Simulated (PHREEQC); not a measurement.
Consider water at 25 °C with 0.0016 mol/kgw HF, 4.1e-05 mol/kgw (CH3)4NF and 4.5e-05 mol/kgw H2SO4. Closed to the air; pH follows from the charge balance.

Computed with PHREEQC (ion-association model, phreeqc.dat).

Each row changes one thing in this solution. Precipitation was switched off in this run.

| case | pH | ionic strength (mol/kgw) | HF (mol/kgw) | F- (mol/kgw) | HF2- (mol/kgw) |
|---|---|---|---|---|---|
| as made | 3.10 | 0.000896 | 0.000872 | 0.000764 | 2.56e-6 |
| HF from 0.0016 to 0.00176 mol/kgw | 3.08 | 0.000945 | 0.000982 | 0.000813 | 3.06e-6 |
| HF from 0.0016 to 0.0024 mol/kgw | 3.00 | 0.00112 | 0.00144 | 0.000991 | 5.47e-6 |
| HF replaced by (NH4)2SiF6 at the same molality | 3.21 | 0.00507 | 0.00131 | 0.00154 | 7.72e-6 |
| H2SO4 replaced by MgSO4 at the same molality | 3.14 | 0.000968 | 0.000840 | 0.000794 | 2.56e-6 |
| HF replaced by H2SiF6 at the same molality | 2.56 | 0.00413 | 0.00218 | 0.000571 | 4.78e-6 |
| H2SO4 from 4.5e-05 to 9e-05 mol/kgw | 3.07 | 0.000997 | 0.000899 | (withheld) | 2.54e-6 |
| H2SO4 left out | 3.14 | 0.000796 | 0.000843 | 0.000793 | 2.57e-6 |
| 4.9e-05 mol/kgw H3PO4 added | (withheld) | 0.000925 | 0.000886 | 0.000750 | 2.55e-6 |

**Question.** Some entries are withheld; supply them.

**Answer.** 
- H2SO4 from 4.5e-05 to 9e-05 mol/kgw, F- (mol/kgw): 0.000737
- 4.9e-05 mol/kgw H3PO4 added, pH: 3.09

Species that the database lacks are ignored. Some of these states are supersaturated (in Quartz (slow to form), Chalcedony (slow to form), for instance). (CH3)4N+ isn't in the database: it is added as a free cation with an ion size of 4 Å. SiF6-2 is the database's only silicon fluoride.
